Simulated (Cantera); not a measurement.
A perfectly stirred reactor is fed with 9.26 % C2H6, 19.1 % O2, 71.7 % N2, at 6.30 bar; it is adiabatic with a 500 K inlet, and is followed from long to short residence time, starting on the burning branch (τ in s: 0.065, 0.025, 0.0097, 0.0037, 0.0014, 0.00056, 0.00022, 8.3e-05, 3.2e-05).

Cantera simulation using GRI-Mech 3.0 (53 species, 325 reactions); the numbers are that mechanism's predictions, not measurements.

x: mole fraction; the columns are a selection and need not sum to one.

| τ (s) | T (K) | x C2H6 | x O2 | x O | x HCN | x C2H4 | x HO2 | x N2O |
|---|---|---|---|---|---|---|---|---|
| 0.065 | 1982 | 2.35e-6 | 0.000130 | ? | 3.33e-5 | 1.98e-5 | 4.61e-8 | 2.15e-9 |
| 0.025 | 1989 | 5.86e-6 | 0.000303 | ? | 4.15e-5 | 4.25e-5 | 1.11e-7 | 2.53e-9 |
| 0.0097 | 1994 | 1.39e-5 | 0.000673 | ? | 4.59e-5 | 8.53e-5 | 2.63e-7 | 3.32e-9 |
| 0.0037 | 1993 | 3.30e-5 | 0.00145 | ? | 4.70e-5 | 0.000171 | 6.46e-7 | 5.02e-9 |
| 0.0014 | 1980 | 7.98e-5 | 0.00300 | ? | 4.37e-5 | 0.000349 | 1.67e-6 | 8.41e-9 |
| 0.00056 | 1949 | 0.000192 | 0.00585 | ? | 3.45e-5 | 0.000710 | 4.40e-6 | 1.46e-8 |
| 0.00022 | 1878 | 0.000563 | 0.0124 | ? | 1.66e-5 | 0.00173 | 1.42e-5 | 2.90e-8 |
| 8.3e-5 | 500 | 0.0926 | 0.191 | <1e-12 | <1e-12 | <1e-12 | <1e-12 | <1e-12 |
| 3.2e-5 | 500 | 0.0926 | 0.191 | <1e-12 | <1e-12 | <1e-12 | <1e-12 | <1e-12 |

Q: What belongs in the gaps?

A: 
- 0.065, x O: 1.13e-7
- 0.025, x O: 2.25e-7
- 0.0097, x O: 4.74e-7
- 0.0037, x O: 1.06e-6
- 0.0014, x O: 2.45e-6
- 0.00056, x O: 5.44e-6
- 0.00022, x O: 1.21e-5
